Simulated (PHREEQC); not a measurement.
# Buffer: an equilibrium model

Dissolve 85 mmol/kgw NaHCO3, 0.079 mmol/kgw Na2HPO4 and 0.062 mmol/kgw NaCl at 20 °C. Closed to the air; pH follows from the charge balance.

The numbers come from PHREEQC with the ion-association model, wateq4f.dat.

Each row changes one thing in this solution. Precipitation was switched off in this run.

| case | pH | ionic strength (mol/kgw) | Na+ (mol/kgw) | HCO3- (mol/kgw) | NaHCO3 (mol/kgw) | CO2 (mol/kgw) | SI of Nahcolite (NaHCO3) | SI of Natron (Na2CO3:10H2O) |
|---|---|---|---|---|---|---|---|---|
| as made | 8.10 | 0.0834 | 0.0825 | 0.0802 | 0.00232 | 0.00122 | -1.78 | -4.34 |
| diluted 100-fold with water | 8.31 | 0.000860 | 0.000852 | 0.000832 | 3.73e-7 | 9.43e-6 | -5.58 | -9.82 |
| Na2HPO4 from 7.9e-05 to 0.000395 mol/kgw | 8.10 | 0.0843 | 0.0831 | 0.0802 | 0.00234 | 0.00121 | -1.78 | (withheld) |
| temperature from 20 to 15 °C | 8.16 | 0.0835 | 0.0826 | 0.0804 | 0.00234 | 0.00115 | (withheld) | -4.12 |
| temperature from 20 to 45 °C | 7.84 | 0.0827 | 0.0819 | 0.0792 | 0.00224 | 0.00176 | (withheld) | (withheld) |

Problem. Some entries are withheld; supply them.

Solution. 
- Na2HPO4 from 7.9e-05 to 0.000395 mol/kgw, SI of Natron (Na2CO3:10H2O): -4.33
- temperature from 20 to 15 °C, SI of Nahcolite (NaHCO3): -1.73
- temperature from 20 to 45 °C, SI of Nahcolite (NaHCO3): -2.02
- temperature from 20 to 45 °C, SI of Natron (Na2CO3:10H2O): -5.37

H3PO4, which wateq4f.dat lacks, is added to it with the constant of phreeqc.dat. Away from 25 °C the constants follow the database's enthalpies or fits; those with neither stay at their 25 °C values.
